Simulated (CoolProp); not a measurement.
The fluid at 545.61 K and 6.04 MPa is throttled through a valve to 1.92 MPa with no heat exchange. The same conditions are run with several fluids, on thermodynamics alone (safety and materials aside).

Model: reference Helmholtz-energy equation of state of each fluid (octamethyltrisiloxane (MDM): Thol 2017; toluene: Lemmon 2006; dimethyl carbonate: Zhou 2011; n-dodecane: Lemmon 2004; p-xylene: Zhou 2012), in CoolProp.

```
fluid                        temperature change (K)                       final phase  final density (kg/m³)
---------------------------  ----------------------  --------------------------------  ---------------------
octamethyltrisiloxane (MDM)                    -2.3                            liquid                    ___
toluene                                         ___  two-phase, vapour fraction 0.134                    266
dimethyl carbonate                            -51.5  two-phase, vapour fraction 0.527                   99.8
n-dodecane                                      ___                            liquid                    544
p-xylene                                        ___                            liquid                    ___
```

What belongs in the gaps?


- octamethyltrisiloxane (MDM), final density (kg/m³): 499
- toluene, temperature change (K): -12.8
- n-dodecane, temperature change (K): +0.1
- p-xylene, temperature change (K): -1.0
- p-xylene, final density (kg/m³): 592
